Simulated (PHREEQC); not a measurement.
Part of a PHREEQC output (ion-association model, wateq4f.dat) (species under 1e-09 mol/kgw left out):

```
Initial solution 1.

-----------------------------Solution composition------------------------------

	Elements           Molality       Moles

	N(-3)             1.000e-01   1.000e-01
	S(-2)             1.000e-01   1.000e-01

----------------------------Description of solution----------------------------

                                       pH  =   8.083      Charge balance
                                       pe  =   4.000
                        Activity of water  =   0.997
                 Ionic strength (mol/kgw)  =   9.487e-02
                       Mass of water (kg)  =   1.000e+00
                 Total alkalinity (eq/kg)  =   1.000e-01
                       Temperature (°C)  =  25.00
                  Electrical balance (eq)  =  -1.039e-10
 Percent error, 100*(Cat-|An|)/(Cat+|An|)  =  -0.00
                               Iterations  =   5
                                  Total H  = 1.115124e+02
                                  Total O  = 5.550622e+01

----------------------------Distribution of species----------------------------

                                               Log       Log       Log    mole V
   Species          Molality    Activity  Molality  Activity     Gamma  cm³/mol

   OH-             1.577e-06   1.207e-06    -5.802    -5.918    -0.116     (0)
   H+              9.987e-09   8.264e-09    -8.001    -8.083    -0.082      0.00
   H2O             5.551e+01   9.966e-01     1.744    -0.001     0.000     18.07
N(-3)         1.000e-01
   NH4+            9.487e-02   7.439e-02    -1.023    -1.128    -0.106     (0)
   NH3             5.130e-03   5.130e-03    -2.290    -2.290     0.000     (0)
S(-2)         1.000e-01
   HS-             9.486e-02   7.262e-02    -1.023    -1.139    -0.116     (0)
   H2S             5.134e-03   5.248e-03    -2.290    -2.280     0.009     (0)
   S-2             2.774e-06   1.061e-06    -5.557    -5.974    -0.417     (0)

------------------------------Saturation indices-------------------------------

  Phase               SI** log IAP   log K(298 K,   1 atm)

  H2(g)           -24.17    -27.32   -3.15  H2
  H2O(g)           -1.51     -0.00    1.51  H2O
  H2S(g)           -1.28     -2.28   -1.00  H2S
  NH3(g)           -4.06     -2.29    1.77  NH3
  O2(g)           -34.86    -37.75   -2.89  O2
  Sulfur           17.05      2.03  -15.03  S

**For a gas, SI = log10(fugacity). Fugacity = pressure * phi / 1 atm.
  For ideal gases, phi = 1.
```

Problem. What share of the N does its main species hold, and what mean charge does dissolved N carry?

Solution. NH4+ holds 95 % of the N; over all its species the charge per N is 0.95.

No solid was allowed to form. Species that the database lacks are ignored. The polysulfide entries of wateq4f.dat were taken out for this run. Rows of some solids may be left out of the saturation table. The pe isn't typed and stays at its default of 4, so the indices of metals, sulfur and redox gases mean little.
